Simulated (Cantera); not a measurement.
An adiabatic, constant-pressure homogeneous reactor starts with C2H4 : O2 : N2 : H2O = 1 : 1.88 : 7.05 : 0.52 (molar parts), at 1375 K and 1.00 bar. Integrator tolerance rtol = 1e-08.

Model: GRI-Mech 3.0 (53 species, 325 reactions), integrated in Cantera. GRI-Mech 3.0 was tuned for natural gas; its chemistry of ethylene as a main component is partial and can be far from experiment.

What does this change do: pressure from 1.00 bar to 0.580 bar?


| quantity | before | after |
|---|---|---|
| time of steepest temperature rise | 57.8 µs | 90.3 µs |
| temperature at 0.300 s | 2733 K | 2699 K |
| equilibrium temperature | 2733 K | 2699 K |
| x(C2H4) at 0.300 s | <1e-12 (gas-phase equilibrium <1e-12) | <1e-12 (gas-phase equilibrium <1e-12) |
| x(O2) at 0.300 s | 0.00130 (gas-phase equilibrium 0.00130) | 0.00164 (gas-phase equilibrium 0.00164) |
| x(H2O) at 0.300 s | 0.137 (gas-phase equilibrium 0.137) | 0.135 (gas-phase equilibrium 0.135) |
| x(CH2O) at 0.300 s | 3.32e-9 (gas-phase equilibrium 3.32e-9) | 1.93e-9 (gas-phase equilibrium 1.93e-9) |
| x(H2O2) at 0.300 s | 5.51e-8 (gas-phase equilibrium 5.51e-8) | 4.36e-8 (gas-phase equilibrium 4.36e-8) |
| x(N2O) at 0.300 s | 1.12e-7 (gas-phase equilibrium 1.12e-7) | 9.06e-8 (gas-phase equilibrium 9.06e-8) |
